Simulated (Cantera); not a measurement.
Charge: 1 mol CHF3, 0.66 mol H2, at 852 °C and 89.0 Pa.

These are equilibrium values from Cantera (NASA tables, ideal gas, pure condensed phases), not measurements of a reactor. Candidate condensed phases: C, C6H6, C7H8, C8H18; 95 gas species. Gases not in the tables: C2F6 and larger saturated fluorocarbons. Kinetics and transport are ignored.

Base state: HF 0.932, CF4 0.0683 (mole fractions); condensed: C(graphite).

Q: What changes in the equilibrium state with this change: temperature from 852 °C to 1752 °C?

A: 
```csv
species,before,after
HF,0.932,0.843
F,4.17e-8,0.0926
CF2,2.06e-7,0.0511
CF4,0.0683,0.0124
CF,<1e-9,0.000485
H,<1e-9,1.72e-5
"C(graphite), mol",0.830,0.822
```
